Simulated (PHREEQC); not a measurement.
NH3 is added in steps, without added water, to 1 kg of water holding 0.016 mol HF, 0.27 mol NaF and 6.1e-07 mol H4SiO4, at 77 °C. O2 is buffered at 0.21 atm. No CO2 enters from the air. No solid was allowed to form.

Base run: PHREEQC, ion-association model, wateq4f.dat. Each further column changes one thing. The table gives H4SiO4 (mol/kgw).

| NH3 added (mol) | base | metal-ligand complexes left out | Debye-Hückel limiting law | all activity coefficients set to 1 | Davies equation for every ion |
|---|---|---|---|---|---|
| 0 | 1.48e-11 | 1.47e-11 | 8.47e-12 | 3.19e-11 | 1.37e-11 |
| 0.0065 | 1.18e-10 | 1.17e-10 | 6.68e-11 | 2.54e-10 | 1.09e-10 |
| 0.013 | 1.08e-8 | 1.07e-8 | 6.18e-9 | 2.22e-8 | 9.97e-9 |
| 0.01625 | 6.01e-7 | 6.00e-7 | 6.00e-7 | 6.01e-7 | 6.00e-7 |
| 0.02275 | 5.86e-7 | 5.86e-7 | 5.80e-7 | 5.95e-7 | 5.87e-7 |
| 0.02925 | 5.65e-7 | 5.64e-7 | 5.54e-7 | 5.81e-7 | 5.67e-7 |
| 0.03575 | 5.45e-7 | 5.44e-7 | 5.31e-7 | 5.67e-7 | 5.48e-7 |
| 0.04225 | 5.26e-7 | 5.26e-7 | 5.09e-7 | 5.55e-7 | 5.31e-7 |
| 0.04875 | 5.09e-7 | 5.08e-7 | 4.89e-7 | 5.42e-7 | 5.14e-7 |
| 0.052 | 5.01e-7 | 5.00e-7 | 4.80e-7 | 5.37e-7 | 5.06e-7 |
| 0.0585 | 4.86e-7 | 4.84e-7 | 4.62e-7 | 5.25e-7 | 4.91e-7 |
| 0.065 | 4.71e-7 | 4.70e-7 | 4.45e-7 | 5.14e-7 | 4.77e-7 |

At this temperature some constants are extrapolated from 25 °C, and those without enthalpy data are left unchanged. SiF6-2 is the database's only silicon fluoride.
